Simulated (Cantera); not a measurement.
Dilute partial oxidation

A perfectly stirred reactor is fed with C₂H₆ : O₂ : N₂ = 0.01 : 0.0053 : 1 (molar parts), equivalence ratio 6.6, at 8.30 bar; it is held at 1175 K, and followed from long to short residence time.

Cantera simulation using GRI-Mech 3.0 (53 species, 325 reactions); the numbers are that mechanism's predictions, not measurements. GRI-Mech 3.0 stops at C3 and has no aromatics, soot or wall deposition, so with more carbon than oxygen in the feed, carbon stays in small species such as C2H2 where larger ones or solid carbon would form.

```
τ (s)      x C₂H₆      x O₂      x NO     x HCO     x N₂O     x CH₄
-------  --------  --------  --------  --------  --------  --------
0.53     0.000374  0.000172  3.69e-11  8.44e-10   6.34e-9   0.00351
0.24     0.000543  0.000265  4.76e-11   1.73e-9   7.83e-9   0.00319
0.11     0.000795  0.000411  6.05e-11   3.47e-9   8.77e-9   0.00279
0.047     0.00121  0.000673  7.60e-11   7.20e-9   8.94e-9   0.00225
0.021     0.00181   0.00108  8.59e-11   1.35e-8   8.23e-9   0.00164
0.0094    0.00269   0.00172  7.83e-11   2.26e-8   6.86e-9   0.00103
0.0042    0.00399   0.00266  4.50e-11   3.03e-8   5.13e-9  0.000510
0.0019    0.00616   0.00397  7.78e-12   2.05e-8   3.24e-9  0.000138
0.00084   0.00955   0.00516    <1e-12  1.78e-10  6.48e-10   4.32e-6
0.00037   0.00981   0.00521    <1e-12  1.34e-11  1.15e-10   2.28e-6
0.00017   0.00984   0.00522    <1e-12  1.49e-12  1.98e-11   1.26e-6
```
x: mole fraction; the columns are a selection and need not sum to one.
